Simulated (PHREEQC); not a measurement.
Ca(OH)2 is added in steps, without added water, to 1 kg of water holding 0.21 mol/kgw NH3, 2.2e-05 mol/kgw H4SiO4 and 0.02 mol/kgw KH2PO4, at 25 °C. Oxygen is held at 0.21 atm. No CO2 enters from the air. Solids allowed: Portlandite, Hydroxyapatite, SiO2(a). Others were left out.

Base run: PHREEQC, ion-association model, wateq4f.dat. Each further column changes one thing. The table gives pH.

| Ca(OH)2 added (mol) | base | NH3 from 0.21 to 0.042 mol/kgw | diluted 5-fold with water | KH2PO4 left out | no solid may form |
|---|---|---|---|---|---|
| 0 | 10.30 | 9.38 | 10.24 | ___ | 10.30 |
| 0.0315 | 12.18 | ___ | 12.48 | 12.47 | 12.24 |
| 0.0735 | 12.56 | 12.56 | 12.48 | 12.47 | 12.82 |
| 0.105 | 12.56 | 12.56 | 12.48 | 12.47 | ___ |
| 0.1365 | 12.56 | 12.56 | 12.48 | 12.47 | ___ |
| 0.1785 | 12.56 | 12.56 | 12.48 | 12.47 | ___ |
| 0.21 | 12.56 | 12.56 | 12.48 | 12.47 | ___ |

Problem. Some entries are withheld; supply them.

Solution. 
- 0, KH2PO4 left out: 11.28
- 0.0315, NH3 from 0.21 to 0.042 mol/kgw: 12.17
- 0.105, no solid may form: 12.98
- 0.1365, no solid may form: 13.09
- 0.1785, no solid may form: 13.20
- 0.21, no solid may form: 13.26

H3PO4, which wateq4f.dat lacks, is added to it with the constant of phreeqc.dat.  In at least one series the solution becomes supersaturated in solids that the run did not let form, among them Portlandite, Hydroxyapatite. Solids allowed in the column 'KH2PO4 left out': Portlandite, SiO2(a).
